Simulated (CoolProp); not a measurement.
A single-stage vapour-compression cycle with the fluid: evaporating at 197.15 K (dew point), condensing at 256.15 K (bubble point), superheat 8 K, subcooling 8 K, compressor efficiency 0.65, no pressure losses. The same conditions are run with several fluids, on thermodynamics alone (safety and materials aside).

Computed with CoolProp (reference Helmholtz-energy equation of state of each fluid (propylene: Lemmon 2013; R125: Lemmon 2005; ethylene: Smukala 2000; hydrogen sulfide: Lemmon 2006; CHF3 (R23): Penoncello 2003)).

```
fluid             cooling COP  pressure ratio  discharge temperature (K)  refrigerating effect (kJ/kg)  volumetric capacity (kJ/m³)
----------------  -----------  --------------  -------------------------  ----------------------------  ---------------------------
propylene                1.79            15.1                      349.0                           367                          206
R125                     1.75               ?                      310.1                           127                          184
ethylene                 1.53            6.75                      354.1                             ?                         2220
hydrogen sulfide            ?            14.2                      485.5                             ?                          404
CHF3 (R23)                  ?            10.8                          ?                           172                         1050
```

Question: What belongs in the gaps?

Answer: 
- R125, pressure ratio: 18.5
- ethylene, refrigerating effect (kJ/kg): 308
- hydrogen sulfide, cooling COP: 1.65
- hydrogen sulfide, refrigerating effect (kJ/kg): 470
- CHF3 (R23), cooling COP: 1.63
- CHF3 (R23), discharge temperature (K): 361.2
